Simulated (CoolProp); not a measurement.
The fluid at 484.95 K and 0.986 MPa is throttled through a valve to 0.42 MPa with no heat exchange. The same conditions are run with several fluids, on thermodynamics alone (safety and materials aside).

Computed with CoolProp (reference Helmholtz-energy equation of state of each fluid (nitrous oxide: Lemmon 2006; R407C: Lemmon 2003; c-C4F8 (RC318): Platzer 1990; R141b: Lemmon 2006; acetone: Lemmon 2006)). The equations of Platzer and Polt are older, rougher fits. Blends and air are pseudo-pure fits.

```tsv
fluid	temperature change (K)	final density (kg/m³)
nitrous oxide	(withheld)	4.62
R407C	(withheld)	(withheld)
c-C4F8 (RC318)	(withheld)	21.4
R141b	(withheld)	(withheld)
acetone	(withheld)	(withheld)
```

Question: Some entries are withheld; supply them.

Answer: 
- nitrous oxide, temperature change (K): -2.1
- R407C, temperature change (K): -2.5
- R407C, final density (kg/m³): 9.13
- c-C4F8 (RC318), temperature change (K): -2.4
- R141b, temperature change (K): -5.3
- R141b, final density (kg/m³): 12.7
- acetone, temperature change (K): -8.4
- acetone, final density (kg/m³): 6.45
